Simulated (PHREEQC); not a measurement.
Part of a PHREEQC output (ion-association model, phreeqc.dat) (species under 1e-09 mol/kgw left out):

```
Initial solution 1.

-----------------------------Solution composition------------------------------

	Elements           Molality       Moles

	Al                1.200e-03   1.200e-03
	C(4)              5.600e-03   5.600e-03
	K                 1.120e-02   1.120e-02
	N(5)              3.600e-03   3.600e-03

----------------------------Description of solution----------------------------

                                       pH  =   9.395      Charge balance
                                       pe  =   4.000
    Specific Conductance (µS/cm,  25°C)  = 1300
                        Density (g/cm³)  =   0.99783
                               Volume (L)  =   1.00329
                        Activity of water  =   1.000
                 Ionic strength (mol/kgw)  =   1.198e-02
                       Mass of water (kg)  =   1.000e+00
                 Total alkalinity (eq/kg)  =   1.120e-02
                       Total CO2 (mol/kg)  =   5.600e-03
                       Temperature (°C)  =  25.00
                  Electrical balance (eq)  =  -1.110e-14
 Percent error, 100*(Cat-|An|)/(Cat+|An|)  =  -0.00
                               Iterations  =   8
                                  Total H  = 1.110221e+02
                                  Total O  = 5.553864e+01

----------------------------Distribution of species----------------------------

                                               Log       Log       Log    mole V
   Species          Molality    Activity  Molality  Activity     Gamma  cm³/mol

   OH-             2.819e-05   2.515e-05    -4.550    -4.600    -0.050     -4.02
   H2O             5.551e+01   9.996e-01     1.744    -0.000     0.000     18.07
Al            1.200e-03
   Al(OH)4-        1.200e-03   1.074e-03    -2.921    -2.969    -0.048     (0)
   Al(OH)3         2.288e-07   2.294e-07    -6.641    -6.639     0.001     (0)
C(4)          5.600e-03
   HCO3-           4.820e-03   4.328e-03    -2.317    -2.364    -0.047     24.78
   CO3-2           7.759e-04   5.045e-04    -3.110    -3.297    -0.187     -4.97
   CO2             3.906e-06   3.917e-06    -5.408    -5.407     0.001     34.43
K             1.120e-02
   K+              1.120e-02   9.996e-03    -1.951    -2.000    -0.049      9.08
N(5)          3.600e-03
   NO3-            3.600e-03   3.206e-03    -2.444    -2.494    -0.050     29.56

------------------------------Saturation indices-------------------------------

  Phase               SI** log IAP   log K(298 K,   1 atm)

  Al(OH)3(a)       -0.50     10.30   10.80  Al(OH)3
  CO2(g)           -3.94     -5.41   -1.47  CO2
  Gibbsite          2.19     10.30    8.11  Al(OH)3
  H2(g)           -26.84    -29.94   -3.10  H2
  H2O(g)           -1.50     -0.00    1.50  H2O
  O2(g)           -29.61    -32.50   -2.89  O2

**For a gas, SI = log10(fugacity). Fugacity = pressure * phi / 1 atm.
  For ideal gases, phi = 1.
```

Task: What share of the C does its main species hold, and what mean charge does dissolved C carry?

Result: HCO3- holds 86 % of the C; over all its species the charge per C is -1.14.

No solid was allowed to form. Saturation is exceeded, for instance for Gibbsite (slow to form); the values hold only as long as no solid forms. Species that the database lacks are ignored. Rows of some solids may be left out of the saturation table. The pe isn't typed and stays at its default of 4, so the indices of metals, sulfur and redox gases mean little. The printed conductance leaves out ions that have no diffusion coefficient in the database.
